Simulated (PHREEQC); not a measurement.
PHREEQC input (ion-association model, phreeqc.dat):

```
SOLUTION 1
  temp 20
  units mol/kgw
  pH 7 charge
  S(6) 0.0363
  Al 0.02
  Cl 0.081
  Na 0.0839
END
```

Output (species under 1e-12 mol/kgw left out):

```
Initial solution 1.

-----------------------------Solution composition------------------------------

	Elements           Molality       Moles

	Al                2.000e-02   2.000e-02
	Cl                8.100e-02   8.100e-02
	Na                8.390e-02   8.390e-02
	S(6)              3.630e-02   3.630e-02

----------------------------Description of solution----------------------------

                                       pH  =   2.262      Charge balance
                                       pe  =   4.000
    Specific Conductance (µS/cm,  20°C)  = 11013
                        Density (g/cm³)  =   1.00547
                               Volume (L)  =   1.00334
                        Activity of water  =   0.996
                 Ionic strength (mol/kgw)  =   1.446e-01
                       Mass of water (kg)  =   1.000e+00
                 Total alkalinity (eq/kg)  =  -9.700e-03
                       Temperature (°C)  =  20.00
                  Electrical balance (eq)  =   4.267e-15
 Percent error, 100*(Cat-|An|)/(Cat+|An|)  =   0.00
                               Iterations  =  14
                                  Total H  = 1.110221e+02
                                  Total O  = 5.565142e+01

----------------------------Distribution of species----------------------------

                                               Log       Log       Log    mole V
   Species          Molality    Activity  Molality  Activity     Gamma  cm³/mol

   H+              6.736e-03   5.467e-03    -2.172    -2.262    -0.091      0.00
   OH-             1.698e-12   1.248e-12   -11.770   -11.904    -0.134     -3.86
   H2O             5.551e+01   9.964e-01     1.744    -0.002     0.000     18.05
Al            2.000e-02
   AlSO4+          1.334e-02   1.004e-02    -1.875    -1.998    -0.123     (0)
   Al+3            4.706e-03   7.190e-04    -2.327    -3.143    -0.816    -40.67
   Al(SO4)2-       1.943e-03   1.463e-03    -2.712    -2.835    -0.123     (0)
   AlHSO4+2        1.378e-05   4.672e-06    -4.861    -5.330    -0.470     (0)
   AlOH+2          2.701e-06   9.370e-07    -5.568    -6.028    -0.460    -26.86
   Al(OH)2+        1.112e-09   8.537e-10    -8.954    -9.069    -0.115     (0)
Cl            8.100e-02
   Cl-             8.100e-02   6.005e-02    -1.092    -1.221    -0.130     18.22
Na            8.390e-02
   Na+             8.203e-02   6.285e-02    -1.086    -1.202    -0.116     -1.28
   NaSO4-          1.875e-03   1.439e-03    -2.727    -2.842    -0.115     16.99
S(6)          3.630e-02
   SO4-2           1.424e-02   4.717e-03    -1.847    -2.326    -0.480     15.05
   AlSO4+          1.334e-02   1.004e-02    -1.875    -1.998    -0.123     (0)
   HSO4-           2.953e-03   2.253e-03    -2.530    -2.647    -0.117     40.21
   Al(SO4)2-       1.943e-03   1.463e-03    -2.712    -2.835    -0.123     (0)
   NaSO4-          1.875e-03   1.439e-03    -2.727    -2.842    -0.115     16.99
   AlHSO4+2        1.378e-05   4.672e-06    -4.861    -5.330    -0.470     (0)

------------------------------Saturation indices-------------------------------

  Phase               SI** log IAP   log K(293 K,   1 atm)

  Al(OH)3(a)       -7.49      3.64   11.13  Al(OH)3
  Gibbsite         -4.76      3.64    8.40  Al(OH)3
  H2(g)           -12.56    -15.65   -3.09  H2
  H2O(g)           -1.64     -0.00    1.63  H2O
  Halite           -3.99     -2.42    1.57  NaCl
  O2(g)           -59.86    -62.72   -2.85  O2

**For a gas, SI = log10(fugacity). Fugacity = pressure * phi / 1 atm.
  For ideal gases, phi = 1.
```

This is a speciation only: nothing precipitates in the calculation. Rows of some solids may be left out of the saturation table. The pe isn't typed and stays at its default of 4, so the indices of metals, sulfur and redox gases mean little. The printed conductance leaves out ions that have no diffusion coefficient in the database.
